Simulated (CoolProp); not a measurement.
The fluid at 293.15 K and 0.209 MPa expands adiabatically to 0.0224 MPa with isentropic efficiency 0.8. The same conditions are run with several fluids, on thermodynamics alone (safety and materials aside).

Values from CoolProp's reference Helmholtz-energy equation of state of each fluid (carbonyl sulfide: Lemmon 2006; R134a: Tillner-Roth 1994; R1123: Akasaka 2020; nitrogen: Span 2000).

Rank carbonyl sulfide, R134a, R1123, nitrogen by work (kJ/kg), highest first.

nitrogen (115), carbonyl sulfide (56.8), R1123 (45.3), R134a (36.9)

```csv
fluid,final temperature (K),final density (kg/m³)
carbonyl sulfide,201.0,0.812
R134a,241.4,1.15
R1123,232.2,0.957
nitrogen,182.4,0.414
```
